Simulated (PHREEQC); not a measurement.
PHREEQC input (ion-association model, phreeqc.dat):

```
SOLUTION 1
  temp 90
  units mmol/kgw
  pH 7 charge
  S(6) 46
  Na 46
  P 0.16
  K 0.32
  F 49
END
```

Output (species under 1e-08 mol/kgw left out):

```
Initial solution 1.

-----------------------------Solution composition------------------------------

	Elements           Molality       Moles

	F                 4.900e-02   4.900e-02
	K                 3.200e-04   3.200e-04
	Na                4.600e-02   4.600e-02
	P                 1.600e-04   1.600e-04
	S(6)              4.600e-02   4.600e-02

----------------------------Description of solution----------------------------

                                       pH  =   1.946      Charge balance
                                       pe  =   4.000
    Specific Conductance (µS/cm,  90°C)  = 24515
                        Density (g/cm³)  =   0.96948
                               Volume (L)  =   1.03821
                        Activity of water  =   0.997
                 Ionic strength (mol/kgw)  =   7.024e-02
                       Mass of water (kg)  =   1.000e+00
                 Total alkalinity (eq/kg)  =  -9.484e-02
                       Temperature (°C)  =  90.00
                  Electrical balance (eq)  =   7.286e-17
 Percent error, 100*(Cat-|An|)/(Cat+|An|)  =   0.00
                               Iterations  =   9
                                  Total H  = 1.111076e+02
                                  Total O  = 5.569086e+01

----------------------------Distribution of species----------------------------

                                               Log       Log       Log    mole V
   Species          Molality    Activity  Molality  Activity     Gamma  cm³/mol

   H+              1.380e-02   1.133e-02    -1.860    -1.946    -0.086      0.00
   H2O             5.551e+01   9.974e-01     1.744    -0.001     0.000     18.66
F             4.900e-02
   HF              4.757e-02   4.834e-02    -1.323    -1.316     0.007     14.03
   F-              1.018e-03   7.757e-04    -2.992    -3.110    -0.118     -2.88
   HF2-            1.999e-04   1.551e-04    -3.699    -3.809    -0.110     22.36
   NaF             1.531e-05   1.556e-05    -4.815    -4.808     0.007      8.56
K             3.200e-04
   K+              2.980e-04   2.277e-04    -3.526    -3.643    -0.117     10.31
   KSO4-           2.201e-05   1.731e-05    -4.657    -4.762    -0.104     33.98
Na            4.600e-02
   Na+             4.466e-02   3.485e-02    -1.350    -1.458    -0.108      0.54
   NaSO4-          1.329e-03   1.045e-03    -2.877    -2.981    -0.104     10.10
   NaF             1.531e-05   1.556e-05    -4.815    -4.808     0.007      8.56
P             1.600e-04
   H3PO4           1.135e-04   1.153e-04    -3.945    -3.938     0.007     49.23
   H2PO4-          4.653e-05   3.659e-05    -4.332    -4.437    -0.104     31.38
S(6)          4.600e-02
   HSO4-           3.316e-02   2.573e-02    -1.479    -1.590    -0.110     41.46
   SO4-2           1.149e-02   4.265e-03    -1.940    -2.370    -0.430     15.68
   NaSO4-          1.329e-03   1.045e-03    -2.877    -2.981    -0.104     10.10
   KSO4-           2.201e-05   1.731e-05    -4.657    -4.762    -0.104     33.98

------------------------------Saturation indices-------------------------------

  Phase               SI** log IAP   log K(363 K,   1 atm)

  H2(g)           -12.16    -15.27   -3.12  H2
  H2O(g)           -0.17     -0.00    0.16  H2O
  O2(g)           -41.50    -44.62   -3.11  O2

**For a gas, SI = log10(fugacity). Fugacity = pressure * phi / 1 atm.
  For ideal gases, phi = 1.
```

This is a speciation only: nothing precipitates in the calculation. Complexes and solids missing from the database can't appear. Constants without temperature data keep their 25 °C values here. Rows of some solids may be left out of the saturation table. The pe isn't typed and stays at its default of 4, so the indices of metals, sulfur and redox gases mean little. Solids whose constants lack an enthalpy keep their 25 °C log K in the table.
